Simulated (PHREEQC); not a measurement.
Part of a PHREEQC output (ion-association model, phreeqc.dat) (species under 1e-09 mol/kgw left out):

```
Initial solution 1.

-----------------------------Solution composition------------------------------

	Elements           Molality       Moles

	Ca                1.300e-03   1.300e-03
	Na                4.600e-01   4.600e-01
	S(6)              2.313e-01   2.313e-01
	Si                1.800e-05   1.800e-05

----------------------------Description of solution----------------------------

                                       pH  =   7.214      Charge balance
                                       pe  =   4.000
    Specific Conductance (µS/cm,  25°C)  = 27755
                        Density (g/cm³)  =   1.02575
                               Volume (L)  =   1.00692
                        Activity of water  =   0.989
                 Ionic strength (mol/kgw)  =   5.594e-01
                       Mass of water (kg)  =   1.000e+00
                 Total alkalinity (eq/kg)  =   2.999e-17
                       Temperature (°C)  =  25.00
                  Electrical balance (eq)  =  -5.551e-17
 Percent error, 100*(Cat-|An|)/(Cat+|An|)  =  -0.00
                               Iterations  =   8
                                  Total H  = 1.110125e+02
                                  Total O  = 5.643149e+01

----------------------------Distribution of species----------------------------

                                               Log       Log       Log    mole V
   Species          Molality    Activity  Molality  Activity     Gamma  cm³/mol

   OH-             2.630e-07   1.640e-07    -6.580    -6.785    -0.205     -2.82
   H+              8.026e-08   6.105e-08    -7.096    -7.214    -0.119      0.00
   H2O             5.551e+01   9.894e-01     1.744    -0.005     0.000     18.07
Ca            1.300e-03
   CaSO4           7.317e-04   8.323e-04    -3.136    -3.080     0.056      7.50
   Ca+2            5.683e-04   1.453e-04    -3.245    -3.838    -0.592    -16.79
Na            4.600e-01
   Na+             3.936e-01   2.821e-01    -0.405    -0.550    -0.145     -0.59
   NaSO4-          6.644e-02   4.555e-02    -1.178    -1.342    -0.164     20.48
S(6)          2.313e-01
   SO4-2           1.641e-01   3.222e-02    -0.785    -1.492    -0.707     17.22
   NaSO4-          6.644e-02   4.555e-02    -1.178    -1.342    -0.164     20.48
   CaSO4           7.317e-04   8.323e-04    -3.136    -3.080     0.056      7.50
   HSO4-           2.595e-07   1.912e-07    -6.586    -6.718    -0.133     40.90
Si            1.800e-05
   H4SiO4          1.792e-05   2.039e-05    -4.747    -4.691     0.056     52.08
   H3SiO4-         7.668e-08   4.924e-08    -7.115    -7.308    -0.192     28.65

------------------------------Saturation indices-------------------------------

  Phase               SI** log IAP   log K(298 K,   1 atm)

  Chalcedony       -1.13     -4.68   -3.55  SiO2
  Gypsum           -0.76     -5.34   -4.58  CaSO4:2H2O
  H2(g)           -22.48    -25.58   -3.10  H2
  H2O(g)           -1.51     -0.00    1.50  H2O
  O2(g)           -38.34    -41.23   -2.89  O2
  Quartz           -0.70     -4.68   -3.98  SiO2
  SiO2(a)          -1.97     -4.68   -2.71  SiO2

**For a gas, SI = log10(fugacity). Fugacity = pressure * phi / 1 atm.
  For ideal gases, phi = 1.
```

What share of the Na does its main species hold, and what mean charge does dissolved Na carry?

Na+ holds 86 % of the Na; over all its species the charge per Na is 0.71.

No solid was allowed to form. Species that the database lacks are ignored. Rows of some solids may be left out of the saturation table. The pe isn't typed and stays at its default of 4, so the indices of metals, sulfur and redox gases mean little.
